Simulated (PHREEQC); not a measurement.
Consider water at 25 °C with 0.0046 mol/kgw Pb(NO3)2, 5.2e-05 mol/kgw KNO3 and 0.00047 mol/kgw Cu(NO3)2. Closed to the air; pH follows from the charge balance.

The numbers come from PHREEQC with the ion-association model, wateq4f.dat.

Q: Give the saturation index SI = log(IAP/K) of Cu(OH)2 (Cu(OH)2), Litharge (PbO), Tenorite (CuO), Pb(OH)2 (Pb(OH)2), Cu2(OH)3NO3 (Cu2(OH)3NO3), before anything precipitates. Which could form?

A: Cu(OH)2 -1.98; Litharge -5.12; Tenorite -0.96; Pb(OH)2 -0.55; Cu2(OH)3NO3 -3.08. All of them are undersaturated. (pH 5.09.)

A positive SI says that a solid can form, not how fast.
